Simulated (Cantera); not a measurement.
A perfectly stirred reactor is fed with 2.85 % C2H4, 20.4 % O2, 76.8 % N2, at 9.87 atm; it is adiabatic with a 800 K inlet, and is followed from long to short residence time, starting on the burning branch (τ in s: 0.081, 0.037, 0.017, 0.0074, 0.0034, 0.0015, 0.00068, 0.00031, 0.00014, 6.2e-05).

Detailed kinetics in Cantera: GRI-Mech 3.0 (53 species, 325 reactions). GRI-Mech 3.0 was tuned for natural gas; its chemistry of ethylene as a main component is partial and can be far from experiment.

Predict: blow-out, bracketed by the residence times tried; x(C2H4) at τ = 81.0 ms; x(O2) at τ = 81.0 ms; x(CO) at τ = 81.0 ms; x(H) at τ = 81.0 ms; x(C2H4) at τ = 1.50 ms; x(O2) at τ = 1.50 ms; x(CO) at τ = 1.50 ms; x(H) at τ = 1.50 ms.


* **blow-out, bracketed by the residence times tried**: burning at 62.0 µs, the shortest tried
* **x(C2H4) at τ = 81.0 ms**: 1.89e-6
* **x(O2) at τ = 81.0 ms**: 0.118
* **x(CO) at τ = 81.0 ms**: 8.19e-5
* **x(H) at τ = 81.0 ms**: 5.98e-7
* **x(C2H4) at τ = 1.50 ms**: 3.18e-5
* **x(O2) at τ = 1.50 ms**: 0.119
* **x(CO) at τ = 1.50 ms**: 0.00139
* **x(H) at τ = 1.50 ms**: 1.29e-5
